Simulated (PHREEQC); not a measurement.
PHREEQC input (ion-association model, phreeqc.dat):

```
SOLUTION 1
  temp 25
  units mol/kgw
  pH 7 charge
  Cl 0.0022
  Ca 0.0011
  P 7.2e-05
  Na 0.000144
  Si 3.9e-05
END
```

Output (species under 1e-12 mol/kgw left out):

```
Initial solution 1.

-----------------------------Solution composition------------------------------

	Elements           Molality       Moles

	Ca                1.100e-03   1.100e-03
	Cl                2.200e-03   2.200e-03
	Na                1.440e-04   1.440e-04
	P                 7.200e-05   7.200e-05
	Si                3.900e-05   3.900e-05

----------------------------Description of solution----------------------------

                                       pH  =   8.014      Charge balance
                                       pe  =   4.000
    Specific Conductance (µS/cm,  25°C)  = 289
                        Density (g/cm³)  =   0.99716
                               Volume (L)  =   1.00299
                        Activity of water  =   1.000
                 Ionic strength (mol/kgw)  =   3.428e-03
                       Mass of water (kg)  =   1.000e+00
                 Total alkalinity (eq/kg)  =   7.200e-05
                       Temperature (°C)  =  25.00
                  Electrical balance (eq)  =   1.129e-16
 Percent error, 100*(Cat-|An|)/(Cat+|An|)  =   0.00
                               Iterations  =  10
                                  Total H  = 1.110127e+02
                                  Total O  = 5.550666e+01

----------------------------Distribution of species----------------------------

                                               Log       Log       Log    mole V
   Species          Molality    Activity  Molality  Activity     Gamma  cm³/mol

   OH-             1.116e-06   1.046e-06    -5.952    -5.980    -0.028     -4.08
   H+              1.026e-08   9.675e-09    -7.989    -8.014    -0.025      0.00
   H2O             5.551e+01   9.999e-01     1.744    -0.000     0.000     18.07
Ca            1.100e-03
   Ca+2            1.079e-03   8.409e-04    -2.967    -3.075    -0.108    -18.05
   CaHPO4          1.629e-05   1.631e-05    -4.788    -4.788     0.000     (0)
   CaPO4-          4.244e-06   3.988e-06    -5.372    -5.399    -0.027     (0)
   CaH2PO4+        1.262e-07   1.186e-07    -6.899    -6.926    -0.027     (0)
   CaOH+           1.537e-08   1.442e-08    -7.813    -7.841    -0.028     (0)
Cl            2.200e-03
   Cl-             2.200e-03   2.063e-03    -2.658    -2.685    -0.028     18.10
Na            1.440e-04
   Na+             1.440e-04   1.352e-04    -3.842    -3.869    -0.027     -1.44
   NaHPO4-         9.922e-09   9.323e-09    -8.003    -8.030    -0.027     33.69
P             7.200e-05
   HPO4-2          4.546e-05   3.537e-05    -4.342    -4.451    -0.109      6.81
   CaHPO4          1.629e-05   1.631e-05    -4.788    -4.788     0.000     (0)
   H2PO4-          5.866e-06   5.512e-06    -5.232    -5.259    -0.027     33.24
   CaPO4-          4.244e-06   3.988e-06    -5.372    -5.399    -0.027     (0)
   CaH2PO4+        1.262e-07   1.186e-07    -6.899    -6.926    -0.027     (0)
   NaHPO4-         9.922e-09   9.323e-09    -8.003    -8.030    -0.027     33.69
   PO4-3           2.928e-09   1.648e-09    -8.533    -8.783    -0.250    -23.01
   H3PO4           7.845e-12   7.851e-12   -11.105   -11.105     0.000     47.41
Si            3.900e-05
   H4SiO4          3.838e-05   3.841e-05    -4.416    -4.416     0.000     52.08
   H3SiO4-         6.239e-07   5.853e-07    -6.205    -6.233    -0.028     28.00
   H2SiO4-2        5.280e-12   4.116e-12   -11.277   -11.386    -0.108     (0)

------------------------------Saturation indices-------------------------------

  Phase               SI** log IAP   log K(298 K,   1 atm)

  Chalcedony       -0.86     -4.42   -3.55  SiO2
  H2(g)           -24.08    -27.18   -3.10  H2
  H2O(g)           -1.50     -0.00    1.50  H2O
  Halite           -8.12     -6.55    1.57  NaCl
  Hydroxyapatite    6.75      3.33   -3.42  Ca5(PO4)3OH
  O2(g)           -35.13    -38.02   -2.89  O2
  Quartz           -0.44     -4.42   -3.98  SiO2
  SiO2(a)          -1.70     -4.42   -2.71  SiO2

**For a gas, SI = log10(fugacity). Fugacity = pressure * phi / 1 atm.
  For ideal gases, phi = 1.
```

Precipitation was switched off in this run. The solution is supersaturated, for example in Hydroxyapatite, so a real one may precipitate; this is no full list. Rows of some solids may be left out of the saturation table. The pe isn't typed and stays at its default of 4, so the indices of metals, sulfur and redox gases mean little.
